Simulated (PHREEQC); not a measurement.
## Hard or scaling water: an equilibrium model

Consider water at 25 °C with 100 mmol/kgw SrCl2, 7.9 mmol/kgw Na2SO4 and 0.097 mmol/kgw H4SiO4. Closed to the air; pH follows from the charge balance.

Computed with PHREEQC (ion-association model, phreeqc.dat).

No solid was allowed to form.

What pH does the model give?

pH 6.78.

In which forms is S present?

SrSO4 55 %, SO4-2 44 %, NaSO4- 0.9 % of the S.

Examples of supersaturated solids here: Celestite. Others may be too. Species that the database lacks are ignored.
